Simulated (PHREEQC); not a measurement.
PHREEQC input (ion-association model, wateq4f.dat):

```
SOLUTION 1
  temp 20
  units mol/kgw
  pH 7 charge
  N(5) 0.188
  Zn 0.094
  Cl 0.083
  K 0.083
END
```

Output (species under 1e-12 mol/kgw left out):

```
Initial solution 1.

-----------------------------Solution composition------------------------------

	Elements           Molality       Moles

	Cl                8.300e-02   8.300e-02
	K                 8.300e-02   8.300e-02
	N(5)              1.880e-01   1.880e-01
	Zn                9.400e-02   9.400e-02

----------------------------Description of solution----------------------------

                                       pH  =   5.148      Charge balance
                                       pe  =   4.000
                        Activity of water  =   0.992
                 Ionic strength (mol/kgw)  =   3.562e-01
                       Mass of water (kg)  =   1.000e+00
                 Total alkalinity (eq/kg)  =  -2.679e-16
                       Temperature (°C)  =  20.00
                  Electrical balance (eq)  =   5.038e-15
 Percent error, 100*(Cat-|An|)/(Cat+|An|)  =   0.00
                               Iterations  =   7
                                  Total H  = 1.110125e+02
                                  Total O  = 5.607023e+01

----------------------------Distribution of species----------------------------

                                               Log       Log       Log    mole V
   Species          Molality    Activity  Molality  Activity     Gamma  cm³/mol

   H+              9.146e-06   7.110e-06    -5.039    -5.148    -0.109      0.00
   OH-             1.432e-09   9.477e-10    -8.844    -9.023    -0.179     (0)
   H2O             5.551e+01   9.925e-01     1.744    -0.003     0.000     18.05
Cl            8.300e-02
   Cl-             7.850e-02   5.261e-02    -1.105    -1.279    -0.174     (0)
   ZnCl+           4.170e-03   2.823e-03    -2.380    -2.549    -0.169     (0)
   ZnCl2           1.404e-04   1.524e-04    -3.853    -3.817     0.036     (0)
   ZnCl3-          1.288e-05   8.724e-06    -4.890    -5.059    -0.169     (0)
   ZnOHCl          5.590e-06   6.067e-06    -5.253    -5.217     0.036     (0)
   ZnCl4-2         9.009e-07   2.209e-07    -6.045    -6.656    -0.610     (0)
K             8.300e-02
   K+              8.300e-02   5.562e-02    -1.081    -1.255    -0.174     (0)
N(5)          1.880e-01
   NO3-            1.880e-01   1.213e-01    -0.726    -0.916    -0.190     (0)
Zn            9.400e-02
   Zn+2            8.967e-02   2.495e-02    -1.047    -1.603    -0.556     (0)
   ZnCl+           4.170e-03   2.823e-03    -2.380    -2.549    -0.169     (0)
   ZnCl2           1.404e-04   1.524e-04    -3.853    -3.817     0.036     (0)
   ZnCl3-          1.288e-05   8.724e-06    -4.890    -5.059    -0.169     (0)
   ZnOHCl          5.590e-06   6.067e-06    -5.253    -5.217     0.036     (0)
   ZnOH+           3.543e-06   2.597e-06    -5.451    -5.586    -0.135     (0)
   ZnCl4-2         9.009e-07   2.209e-07    -6.045    -6.656    -0.610     (0)
   Zn(OH)2         5.639e-09   6.121e-09    -8.249    -8.213     0.036     (0)

------------------------------Saturation indices-------------------------------

  Phase               SI** log IAP   log K(293 K,   1 atm)

  H2(g)           -18.30    -21.42   -3.13  H2
  H2O(g)           -1.64     -0.00    1.64  H2O
  O2(g)           -48.32    -51.18   -2.85  O2
  Zincite(c)       -2.72      8.69   11.41  ZnO
  Zn(NO3)2:6H2O    -6.83     -3.45    3.37  Zn(NO3)2:6H2O
  Zn(OH)2-a        -3.76      8.69   12.45  Zn(OH)2
  Zn(OH)2-b        -3.06      8.69   11.75  Zn(OH)2
  Zn(OH)2-c        -3.51      8.69   12.20  Zn(OH)2
  Zn(OH)2-e        -2.81      8.69   11.50  Zn(OH)2
  Zn(OH)2-g        -3.02      8.69   11.71  Zn(OH)2
  Zn2(OH)3Cl       -4.25     10.95   15.20  Zn2(OH)3Cl
  Zn5(OH)8Cl2      -7.91     30.59   38.50  Zn5(OH)8Cl2
  ZnCl2           -11.41     -4.16    7.25  ZnCl2
  ZnMetal         -35.82     -9.60   26.22  Zn
  ZnO(a)           -2.62      8.69   11.31  ZnO

**For a gas, SI = log10(fugacity). Fugacity = pressure * phi / 1 atm.
  For ideal gases, phi = 1.
```

No solid was allowed to form. Rows of some solids may be left out of the saturation table. The pe isn't typed and stays at its default of 4, so the indices of metals, sulfur and redox gases mean little.
